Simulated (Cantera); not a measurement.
Charge: 1 mol Si, 1.1 mol HBr, held at 14.0 Pa.

Cantera equilibrium calculation (NASA polynomials, part measured and part estimated; ideal gas, pure solids and liquids). Candidate condensed phases: Br2, Si; 19 gas species. The tables' values for SiBr3, SiBr are old estimates; treat these amounts as uncertain. The numbers say what is thermodynamically allowed, not how fast it happens. All values below are at 1127 °C.

Base state: H2 0.371, SiBr2 0.356, HBr 0.246, Br 0.0250, SiBr3 0.00166, H 0.000250, SiBr 0.000231, SiBr4 0.000212 (mole fractions); condensed: Si(s).

Problem. What changes in the equilibrium state with this change: 0.052 mol O2 added?

Solution. 
```tsv
species	before	after
H2	0.371	0.339
SiBr2	0.356	0.325
HBr	0.246	0.224
SiO	0	0.0854
Br	0.0250	0.0239
SiBr4	0.000212	0.000177
SiHBr3	1.40e-5	1.17e-5
SiBr3	0.00166	0.00145
SiBr	0.000231	0.000221
Si(s), mol	0.602	0.498
```
Further candidate phases: H2O, SiO2.
